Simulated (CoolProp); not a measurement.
The fluid at 298.15 K and 4.12 MPa flows at 1.1 m/s in a round tube of 4.6 mm bore and 45 µm roughness, fully developed (64/Re and Nu = 3.66 if laminar; Colebrook and Gnielinski if turbulent). The same conditions are run with several fluids, on thermodynamics alone (safety and materials aside).

Computed with CoolProp (reference Helmholtz-energy equation of state of each fluid (R134a: Tillner-Roth 1994; R22: Kamei 1995; R507A: Lemmon 2003; R1234yf: Lemmon 2022; R407C: Lemmon 2003)). Blends and air are pseudo-pure fits.

Q: Rank R134a, R22, R507A, R1234yf, R407C by Reynolds number, highest first.

A: R22 (45300), R507A (38900), R407C (36400), R1234yf (35600), R134a (29900)

```json
[
 {"fluid": "R134a", "Darcy friction factor": "0.0396", "pressure drop (Pa/m)": "6380", "heat-transfer coefficient (W/(m² K))": "4190", "mass flow (kg/h)": "80.7"},
 {"fluid": "R22", "Darcy friction factor": "0.0389", "pressure drop (Pa/m)": "6190", "heat-transfer coefficient (W/(m² K))": "5250", "mass flow (kg/h)": "79.5"},
 {"fluid": "R507A", "Darcy friction factor": "0.0391", "pressure drop (Pa/m)": "5550", "heat-transfer coefficient (W/(m² K))": "4220", "mass flow (kg/h)": "71.0"},
 {"fluid": "R1234yf", "Darcy friction factor": "0.0393", "pressure drop (Pa/m)": "5760", "heat-transfer coefficient (W/(m² K))": "3850", "mass flow (kg/h)": "73.4"},
 {"fluid": "R407C", "Darcy friction factor": "0.0392", "pressure drop (Pa/m)": "5980", "heat-transfer coefficient (W/(m² K))": "4850", "mass flow (kg/h)": "76.2"}
]
```

Transport values come from each fluid's own correlations; those of R134a, R22, R1234yf are estimates that may be off by 10 % or more.
